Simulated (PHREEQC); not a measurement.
Part of a PHREEQC output (ion-association model, wateq4f.dat) (species under 1e-09 mol/kgw left out):

```
Initial solution 1.

-----------------------------Solution composition------------------------------

	Elements           Molality       Moles

	K                 3.900e-01   3.900e-01
	N(-3)             2.900e-02   2.900e-02
	P                 1.300e-01   1.300e-01
	Si                2.800e-04   2.800e-04

----------------------------Description of solution----------------------------

                                       pH  =  12.150      Charge balance
                                       pe  =   4.000
                        Activity of water  =   0.990
                 Ionic strength (mol/kgw)  =   7.277e-01
                       Mass of water (kg)  =   1.000e+00
                 Total alkalinity (eq/kg)  =   2.890e-01
                       Temperature (°C)  =  25.00
                  Electrical balance (eq)  =  -7.024e-12
 Percent error, 100*(Cat-|An|)/(Cat+|An|)  =  -0.00
                               Iterations  =  10
                                  Total H  = 1.111470e+02
                                  Total O  = 5.605054e+01

----------------------------Distribution of species----------------------------

                                               Log       Log       Log    mole V
   Species          Molality    Activity  Molality  Activity     Gamma  cm³/mol

   OH-             2.321e-02   1.400e-02    -1.634    -1.854    -0.220     (0)
   H2O             5.551e+01   9.903e-01     1.744    -0.004     0.000     18.07
K             3.900e-01
   K+              3.873e-01   2.395e-01    -0.412    -0.621    -0.209     (0)
   KHPO4-          2.724e-03   1.829e-03    -2.565    -2.738    -0.173     (0)
N(-3)         2.900e-02
   NH3             2.895e-02   2.895e-02    -1.538    -1.538     0.000     (0)
   NH4+            4.782e-05   3.599e-05    -4.320    -4.444    -0.123     (0)
P             1.300e-01
   PO4-3           1.065e-01   2.492e-03    -0.973    -2.603    -1.631     (0)
   HPO4-2          2.078e-02   3.916e-03    -1.682    -2.407    -0.725     (0)
   KHPO4-          2.724e-03   1.829e-03    -2.565    -2.738    -0.173     (0)
   H2PO4-          6.656e-08   4.468e-08    -7.177    -7.350    -0.173     (0)
Si            2.800e-04
   H3SiO4-         2.158e-04   1.346e-04    -3.666    -3.871    -0.205     (0)
   H2SiO4-2        6.365e-05   1.292e-05    -4.196    -4.889    -0.692     (0)
   H4SiO4          5.467e-07   6.465e-07    -6.262    -6.189     0.073     (0)

------------------------------Saturation indices-------------------------------

  Phase               SI** log IAP   log K(298 K,   1 atm)

  Chalcedony       -2.63     -6.18   -3.55  SiO2
  Cristobalite     -2.59     -6.18   -3.59  SiO2
  H2(g)           -32.30    -35.45   -3.15  H2
  H2O(g)           -1.51     -0.00    1.51  H2O
  NH3(g)           -3.31     -1.54    1.77  NH3
  O2(g)           -18.60    -21.49   -2.89  O2
  Quartz           -2.20     -6.18   -3.98  SiO2
  Silicagel        -3.16     -6.18   -3.02  SiO2
  SiO2(a)          -3.47     -6.18   -2.71  SiO2

**For a gas, SI = log10(fugacity). Fugacity = pressure * phi / 1 atm.
  For ideal gases, phi = 1.
```

Q: What share of the P does its main species hold, and what mean charge does dissolved P carry?

A: PO4-3 holds 82 % of the P; over all its species the charge per P is -2.80.

No solid was allowed to form. Caution: at this ionic strength the ion-association model is outside its range; a Pitzer model would be the better tool where its parameters exist. H3PO4, which wateq4f.dat lacks, is added to it with the constant of phreeqc.dat. Rows of some solids may be left out of the saturation table. The pe isn't typed and stays at its default of 4, so the indices of metals, sulfur and redox gases mean little.
